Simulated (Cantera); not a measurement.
Charge: 1 mol SiC, 1.8 mol CO₂, 10 mol N₂, held at 1927 °C and 100 Torr.

Cantera equilibrium calculation (NASA polynomials, part measured and part estimated; ideal gas, pure solids and liquids). Candidate condensed phases: C, Si, SiC, SiO₂, Si₂N₂O, Si₃N₄; 34 gas species. The tables' values for SiN are old estimates; treat these amounts as uncertain. Rates play no part.

Base state: N₂ 0.734, CO 0.199, SiO 0.0652, Si 0.00143, Si₂C 8.37e-5, SiN 7.54e-5, Si₂N 4.30e-5, Si₂ 1.18e-5 (mole fractions); condensed: SiC(s).

**Question.** What changes in the equilibrium state with this change: temperature from 1927 °C to 927 °C?

**Answer.** 
| species | before | after |
|---|---|---|
| N₂ | 0.734 | 0.862 |
| CO | 0.199 | 0.138 |
| CO₂ | 2.74e-7 | 4.79e-5 |
| SiO | 0.0652 | <1e-9 |
| Si | 0.00143 | <1e-9 |
| Si₂C | 8.37e-5 | <1e-9 |
| SiC(s), mol | 0.0871 | 0 |
| C(graphite), mol | 0 | 1.20 |
| SiO₂(β-quartz), mol | 0 | 1.00 |
The tables hold silica as quartz up to 1696 K and as liquid above; real silica turns to tridymite and cristobalite and melts near 1996 K.
